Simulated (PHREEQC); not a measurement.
PHREEQC input (ion-association model, phreeqc.dat):

```
SOLUTION 1
  temp 20
  units mol/kgw
  pH 7 charge
  S(6) 0.161
  Mn(2) 0.041
  Cl 0.00013
  Zn 6.5e-05
  Na 0.138
END
```

Output:

```
Initial solution 1.

-----------------------------Solution composition------------------------------

	Elements           Molality       Moles

	Cl                1.300e-04   1.300e-04
	Mn(2)             4.100e-02   4.100e-02
	Na                1.380e-01   1.380e-01
	S(6)              1.610e-01   1.610e-01
	Zn                6.500e-05   6.500e-05

----------------------------Description of solution----------------------------

                                       pH  =   1.516      Charge balance
                                       pe  =   4.000
    Specific Conductance (µS/cm,  20°C)  = 22614
                        Density (g/cm³)  =   1.01538
                               Volume (L)  =   1.00554
                        Activity of water  =   0.994
                 Ionic strength (mol/kgw)  =   3.050e-01
                       Mass of water (kg)  =   1.000e+00
                 Total alkalinity (eq/kg)  =  -1.020e-01
                       Temperature (°C)  =  20.00
                  Electrical balance (eq)  =   8.286e-14
 Percent error, 100*(Cat-|An|)/(Cat+|An|)  =   0.00
                               Iterations  =   9
                                  Total H  = 1.111144e+02
                                  Total O  = 5.615022e+01

----------------------------Distribution of species----------------------------

                                               Log       Log       Log    mole V
   Species          Molality    Activity  Molality  Activity     Gamma  cm³/mol

   H+              3.890e-02   3.046e-02    -1.410    -1.516    -0.106      0.00
   OH-             3.313e-13   2.234e-13   -12.480   -12.651    -0.171     -3.53
   H2O             5.551e+01   9.940e-01     1.744    -0.003     0.000     18.05
Cl            1.300e-04
   Cl-             1.266e-04   8.693e-05    -3.897    -4.061    -0.163     18.37
   MnCl+           3.361e-06   2.398e-06    -5.474    -5.620    -0.147     -4.21
   ZnCl+           1.857e-09   1.278e-09    -8.731    -8.893    -0.162    -19.93
   MnCl2           8.481e-11   9.098e-11   -10.072   -10.041     0.031     92.48
   ZnCl2           1.063e-13   1.140e-13   -12.974   -12.943     0.031    112.53
   MnCl3-          3.053e-15   2.178e-15   -14.515   -14.662    -0.147     44.72
   ZnOHCl          5.989e-16   6.424e-16   -15.223   -15.192     0.031     (0)
   ZnCl3-          1.567e-17   1.079e-17   -16.805   -16.967    -0.162     14.57
   ZnCl4-2         1.742e-21   4.514e-22   -20.759   -21.345    -0.587    147.22
H(0)          1.288e-14
   H2              6.439e-15   6.907e-15   -14.191   -14.161     0.031     28.61
Mn(2)         4.100e-02
   Mn+2            2.324e-02   6.770e-03    -1.634    -2.169    -0.536    -17.26
   MnSO4           1.776e-02   1.905e-02    -1.751    -1.720     0.031     24.92
   MnCl+           3.361e-06   2.398e-06    -5.474    -5.620    -0.147     -4.21
   MnCl2           8.481e-11   9.098e-11   -10.072   -10.041     0.031     92.48
   MnOH+           5.260e-12   3.753e-12   -11.279   -11.426    -0.147     (0)
   MnCl3-          3.053e-15   2.178e-15   -14.515   -14.662    -0.147     44.72
   Mn(OH)3-        5.230e-33   3.731e-33   -32.282   -32.428    -0.147     (0)
Na            1.380e-01
   Na+             1.271e-01   9.301e-02    -0.896    -1.031    -0.136     -1.07
   NaSO4-          1.089e-02   7.868e-03    -1.963    -2.104    -0.141     18.62
   NaOH            1.937e-24   2.078e-24   -23.713   -23.682     0.031     (0)
O(0)          0.000e+00
   O2              0.000e+00   0.000e+00   -65.735   -65.705     0.031     29.98
S(6)          1.610e-01
   SO4-2           6.920e-02   1.743e-02    -1.160    -1.759    -0.599     15.67
   HSO4-           6.310e-02   4.639e-02    -1.200    -1.334    -0.134     40.36
   MnSO4           1.776e-02   1.905e-02    -1.751    -1.720     0.031     24.92
   NaSO4-          1.089e-02   7.868e-03    -1.963    -2.104    -0.141     18.62
   ZnSO4           2.505e-05   2.687e-05    -4.601    -4.571     0.031     22.58
   Zn(SO4)2-2      1.356e-05   3.959e-06    -4.868    -5.402    -0.535    -13.16
Zn            6.500e-05
   Zn+2            2.639e-05   6.838e-06    -4.579    -5.165    -0.587    -24.07
   ZnSO4           2.505e-05   2.687e-05    -4.601    -4.571     0.031     22.58
   Zn(SO4)2-2      1.356e-05   3.959e-06    -4.868    -5.402    -0.535    -13.16
   ZnCl+           1.857e-09   1.278e-09    -8.731    -8.893    -0.162    -19.93
   ZnOH+           2.264e-13   1.664e-13   -12.645   -12.779    -0.134     (0)
   ZnCl2           1.063e-13   1.140e-13   -12.974   -12.943     0.031    112.53
   ZnOHCl          5.989e-16   6.424e-16   -15.223   -15.192     0.031     (0)
   ZnCl3-          1.567e-17   1.079e-17   -16.805   -16.967    -0.162     14.57
   Zn(OH)2         8.549e-20   9.171e-20   -19.068   -19.038     0.031     (0)
   ZnCl4-2         1.742e-21   4.514e-22   -20.759   -21.345    -0.587    147.22
   Zn(OH)3-        1.288e-29   9.466e-30   -28.890   -29.024    -0.134     (0)
   Zn(OH)4-2       1.677e-40   0.000e+00   -39.775   -40.310    -0.535     (0)

------------------------------Saturation indices-------------------------------

  Phase               SI** log IAP   log K(293 K,   1 atm)

  H2(g)           -11.07    -14.16   -3.09  H2
  H2O(g)           -1.64     -0.00    1.63  H2O
  Halite           -6.66     -5.09    1.57  NaCl
  Hausmannite     -48.68     13.61   62.29  Mn3O4
  Manganite       -18.97      6.37   25.34  MnOOH
  O2(g)           -62.85    -65.70   -2.85  O2
  Pyrochroite     -14.34      0.86   15.20  Mn(OH)2
  Pyrolusite      -30.31     11.89   42.19  MnO2:H2O
  Zn(OH)2(e)      -13.64     -2.14   11.50  Zn(OH)2

**For a gas, SI = log10(fugacity). Fugacity = pressure * phi / 1 atm.
  For ideal gases, phi = 1.
```

Precipitation was switched off in this run. Rows of some solids may be left out of the saturation table. The pe isn't typed and stays at its default of 4, so the indices of metals, sulfur and redox gases mean little.
